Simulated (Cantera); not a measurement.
**Equilibrium for silicon oxide and oxynitride deposition: HMDSO + NO + N₂**

Charge: 1 mol HMDSO, a varied amount of NO, 54 mol N₂, equilibrated at 16.0 Pa.

These are equilibrium values from Cantera (NASA tables, ideal gas, pure condensed phases), not measurements of a reactor. Candidate condensed phases: C, C₆H₆, C₇H₈, C₈H₁₈, H₂O, Si, SiC, SiO₂, Si₂N₂O, Si₃N₄; 151 gas species. The feed counts by its element totals alone. Mutual solubility and eutectic melting of coexisting phases are not modelled. The tables hold silica as quartz up to 1696 K and as liquid above; real silica turns to tridymite and cristobalite and melts near 1996 K. Rates play no part.

Q: Map the stable condensed phases over T = 548, 648, 748, 848, 948, 1048, 1148, 1248, 1348, 1448, 1548, 1648, 1748, 1848 K and n(NO) in mol = 1.5, 1.8, 2.1, 2.5, 2.9, 3.4, 4, 4.6, 5.4, 6.4.

A: 
```
T in K \ n(NO) in mol
         1.5 1.8 2.1 2.5 2.9 3.4   4 4.6 5.4 6.4
   1848    A   A   A   A   A   B   B   B   B   B
   1748    A   A   A   A   A   B   B   B   B   B
   1648    A   A   A   A   A   B   B   B   B   B
   1548    A   A   A   A   A   B   B   B   B   B
   1448    A   A   A   A   A   B   C   C   C   D
   1348    A   A   A   A   A   C   C   C   C   E
   1248    F   F   F   F   F   F   F   F   F   E
   1148    F   F   F   F   F   F   F   F   F   E
   1048    F   F   F   F   F   F   F   F   F   E
    948    F   F   F   G   G   G   G   G   G   H
    848    G   G   G   G   G   H   H   H   H   H
    748    G   G   G   G   G   H   H   H   H   H
    648    G   G   G   G   G   H   H   H   H   H
    548    G   G   G   G   G   H   H   H   H   H
```
A: C + SiC; B: SiC; C: SiC + Si₂N₂O; D: Si₂N₂O; E: SiO₂ + Si₂N₂O; F: C + Si₂N₂O; G: C + SiO₂ + Si₂N₂O; H: C + SiO₂.
